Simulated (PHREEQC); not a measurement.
PHREEQC input (ion-association model, phreeqc.dat):

```
SOLUTION 1
  temp 20
  units mol/kgw
  pH 7 charge
  F 0.12984
  N(-3) 0.059
  Si 0.0019
  B 0.00011
  S(6) 0.002
END
```

Output (species under 1e-12 mol/kgw left out):

```
Initial solution 1.

-----------------------------Solution composition------------------------------

	Elements           Molality       Moles

	B                 1.100e-04   1.100e-04
	F                 1.298e-01   1.298e-01
	N(-3)             5.900e-02   5.900e-02
	S(6)              2.000e-03   2.000e-03
	Si                1.900e-03   1.900e-03

----------------------------Description of solution----------------------------

                                       pH  =   2.920      Charge balance
                                       pe  =   4.000
    Specific Conductance (µS/cm,  20°C)  = 5686
                        Density (g/cm³)  =   1.00003
                               Volume (L)  =   1.00381
                        Activity of water  =   0.997
                 Ionic strength (mol/kgw)  =   6.332e-02
                       Mass of water (kg)  =   1.000e+00
                 Total alkalinity (eq/kg)  =  -7.484e-02
                       Temperature (°C)  =  20.00
                  Electrical balance (eq)  =  -2.191e-12
 Percent error, 100*(Cat-|An|)/(Cat+|An|)  =  -0.00
                               Iterations  =  11
                                  Total H  = 1.113153e+02
                                  Total O  = 5.551422e+01

----------------------------Distribution of species----------------------------

                                               Log       Log       Log    mole V
   Species          Molality    Activity  Molality  Activity     Gamma  cm³/mol

   H+              1.422e-03   1.202e-03    -2.847    -2.920    -0.073      0.00
   OH-             7.131e-12   5.681e-12   -11.147   -11.246    -0.099     -4.06
   H2O             5.551e+01   9.971e-01     1.744    -0.001     0.000     18.05
B             1.100e-04
   BF4-            1.093e-04   8.846e-05    -3.961    -4.053    -0.092     (0)
   BF3OH-          6.376e-07   5.158e-07    -6.195    -6.288    -0.092     (0)
   BF2(OH)2-       1.267e-08   1.025e-08    -7.897    -7.989    -0.092     (0)
   H3BO3           1.709e-10   1.734e-10    -9.767    -9.761     0.006     38.83
   BF(OH)3-        2.808e-12   2.272e-12   -11.552   -11.644    -0.092     (0)
F             1.298e-01
   HF              5.638e-02   5.721e-02    -1.249    -1.243     0.006     12.26
   F-              4.356e-02   3.470e-02    -1.361    -1.460    -0.099     -1.19
   HF2-            9.029e-03   7.305e-03    -2.044    -2.136    -0.092     22.01
   SiF6-2          1.900e-03   8.285e-04    -2.721    -3.082    -0.360     43.02
   BF4-            1.093e-04   8.846e-05    -3.961    -4.053    -0.092     (0)
   BF3OH-          6.376e-07   5.158e-07    -6.195    -6.288    -0.092     (0)
   BF2(OH)2-       1.267e-08   1.025e-08    -7.897    -7.989    -0.092     (0)
   BF(OH)3-        2.808e-12   2.272e-12   -11.552   -11.644    -0.092     (0)
N(-3)         5.900e-02
   NH4+            5.854e-02   4.591e-02    -1.233    -1.338    -0.106     17.96
   NH4SO4-         4.616e-04   3.735e-04    -3.336    -3.428    -0.092     36.39
   NH3             1.498e-08   1.520e-08    -7.824    -7.818     0.006     24.19
S(6)          2.000e-03
   SO4-2           1.456e-03   6.314e-04    -2.837    -3.200    -0.363     14.59
   NH4SO4-         4.616e-04   3.735e-04    -3.336    -3.428    -0.092     36.39
   HSO4-           8.194e-05   6.629e-05    -4.087    -4.179    -0.092     40.10
Si            1.900e-03
   SiF6-2          1.900e-03   8.285e-04    -2.721    -3.082    -0.360     43.02

------------------------------Saturation indices-------------------------------

  Phase               SI** log IAP   log K(293 K,   1 atm)

  Chalcedony       -9.42    -13.03   -3.61  SiO2
  H2(g)           -13.88    -16.97   -3.09  H2
  H2O(g)           -1.63     -0.00    1.63  H2O
  NH3(g)           -9.72     -7.82    1.90  NH3
  O2(g)           -57.23    -60.09   -2.85  O2
  Quartz           -8.97    -13.03   -4.06  SiO2
  SiO2(a)         -10.28    -13.03   -2.75  SiO2

**For a gas, SI = log10(fugacity). Fugacity = pressure * phi / 1 atm.
  For ideal gases, phi = 1.
```

No solid was allowed to form. SiF6-2 is the database's only silicon fluoride. Real BF4- forms and hydrolyses slowly; the run takes it at equilibrium. Rows of some solids may be left out of the saturation table. The pe isn't typed and stays at its default of 4, so the indices of metals, sulfur and redox gases mean little. The printed conductance leaves out ions that have no diffusion coefficient in the database.
